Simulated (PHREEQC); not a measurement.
Part of a PHREEQC output (ion-association model, phreeqc.dat) (species under 1e-09 mol/kgw left out):

```
Initial solution 1.

-----------------------------Solution composition------------------------------

	Elements           Molality       Moles

	Cl                3.860e-01   3.860e-01
	K                 4.600e-02   4.600e-02
	Mn(2)             3.400e-02   3.400e-02
	S(6)              3.400e-02   3.400e-02
	Zn                1.700e-01   1.700e-01

----------------------------Description of solution----------------------------

                                       pH  =   4.781      Charge balance
                                       pe  =   4.000
    Specific Conductance (µS/cm,  80°C)  = 56957
                        Density (g/cm³)  =   0.99729
                               Volume (L)  =   1.03453
                        Activity of water  =   0.991
                 Ionic strength (mol/kgw)  =   4.142e-01
                       Mass of water (kg)  =   1.000e+00
                 Total alkalinity (eq/kg)  =   6.919e-13
                       Temperature (°C)  =  80.00
                  Electrical balance (eq)  =  -5.950e-11
 Percent error, 100*(Cat-|An|)/(Cat+|An|)  =  -0.00
                               Iterations  =   7
                                  Total H  = 1.110125e+02
                                  Total O  = 5.564226e+01

----------------------------Distribution of species----------------------------

                                               Log       Log       Log    mole V
   Species          Molality    Activity  Molality  Activity     Gamma  cm³/mol

   H+              2.204e-05   1.656e-05    -4.657    -4.781    -0.124      0.00
   OH-             2.494e-08   1.543e-08    -7.603    -7.812    -0.209     -3.22
   H2O             5.551e+01   9.910e-01     1.744    -0.004     0.000     18.54
Cl            3.860e-01
   Cl-             2.679e-01   1.697e-01    -0.572    -0.770    -0.198     18.27
   ZnCl+           7.502e-02   4.772e-02    -1.125    -1.321    -0.197     14.07
   ZnCl2           9.289e-03   1.022e-02    -2.032    -1.991     0.041     41.85
   MnCl+           5.438e-03   3.626e-03    -2.265    -2.441    -0.176      1.23
   ZnCl3-          4.042e-03   2.571e-03    -2.393    -2.590    -0.197     16.54
   ZnCl4-2         1.598e-03   3.159e-04    -2.796    -3.500    -0.704    153.16
   MnCl2           2.441e-04   2.686e-04    -3.612    -3.571     0.041     48.14
   MnCl3-          1.883e-05   1.255e-05    -4.725    -4.901    -0.176     42.82
   ZnOHCl          4.122e-06   4.534e-06    -5.385    -5.344     0.041     (0)
K             4.600e-02
   K+              4.426e-02   2.777e-02    -1.354    -1.556    -0.202     10.56
   KSO4-           1.741e-03   1.180e-03    -2.759    -2.928    -0.169     34.85
Mn(2)         3.400e-02
   Mn+2            2.277e-02   5.245e-03    -1.643    -2.280    -0.638    -17.45
   MnSO4           5.530e-03   6.084e-03    -2.257    -2.216     0.041      8.93
   MnCl+           5.438e-03   3.626e-03    -2.265    -2.441    -0.176      1.23
   MnCl2           2.441e-04   2.686e-04    -3.612    -3.571     0.041     48.14
   MnCl3-          1.883e-05   1.255e-05    -4.725    -4.901    -0.176     42.82
   MnOH+           5.329e-07   3.553e-07    -6.273    -6.449    -0.176     (0)
S(6)          3.400e-02
   SO4-2           1.414e-02   2.690e-03    -1.850    -2.570    -0.721     18.91
   ZnSO4           1.105e-02   1.215e-02    -1.957    -1.915     0.041     16.79
   MnSO4           5.530e-03   6.084e-03    -2.257    -2.216     0.041      8.93
   KSO4-           1.741e-03   1.180e-03    -2.759    -2.928    -0.169     34.85
   Zn(SO4)2-2      7.585e-04   1.859e-04    -3.120    -3.731    -0.611     14.48
   HSO4-           2.522e-05   1.774e-05    -4.598    -4.751    -0.153     42.18
Zn            1.700e-01
   ZnCl+           7.502e-02   4.772e-02    -1.125    -1.321    -0.197     14.07
   Zn+2            6.820e-02   1.348e-02    -1.166    -1.870    -0.704    -26.61
   ZnSO4           1.105e-02   1.215e-02    -1.957    -1.915     0.041     16.79
   ZnCl2           9.289e-03   1.022e-02    -2.032    -1.991     0.041     41.85
   ZnCl3-          4.042e-03   2.571e-03    -2.393    -2.590    -0.197     16.54
   ZnCl4-2         1.598e-03   3.159e-04    -2.796    -3.500    -0.704    153.16
   Zn(SO4)2-2      7.585e-04   1.859e-04    -3.120    -3.731    -0.611     14.48
   ZnOH+           4.258e-05   2.996e-05    -4.371    -4.524    -0.153     (0)
   ZnOHCl          4.122e-06   4.534e-06    -5.385    -5.344     0.041     (0)

------------------------------Saturation indices-------------------------------

  Phase               SI** log IAP   log K(353 K,   1 atm)

  H2(g)           -17.78    -20.91   -3.13  H2
  H2O(g)           -0.34     -0.00    0.33  H2O
  Hausmannite     -10.15     39.39   49.54  Mn3O4
  Manganite        -9.29     16.05   25.34  MnOOH
  O2(g)           -32.47    -35.58   -3.11  O2
  Pyrochroite      -7.93      7.27   15.20  Mn(OH)2
  Pyrolusite       -9.12     24.83   33.95  MnO2:H2O
  Sylvite          -3.46     -2.33    1.13  KCl
  Zn(OH)2(e)       -3.82      7.68   11.50  Zn(OH)2

**For a gas, SI = log10(fugacity). Fugacity = pressure * phi / 1 atm.
  For ideal gases, phi = 1.
```

Problem. What share of the Cl does its main species hold, and what mean charge does dissolved Cl carry?

Solution. Cl- holds 69 % of the Cl; over all its species the charge per Cl is -0.50.

No solid was allowed to form. At this temperature some constants are extrapolated from 25 °C, and those without enthalpy data are left unchanged. Rows of some solids may be left out of the saturation table. The pe isn't typed and stays at its default of 4, so the indices of metals, sulfur and redox gases mean little. The printed conductance leaves out ions that have no diffusion coefficient in the database. Solids whose constants lack an enthalpy keep their 25 °C log K in the table.
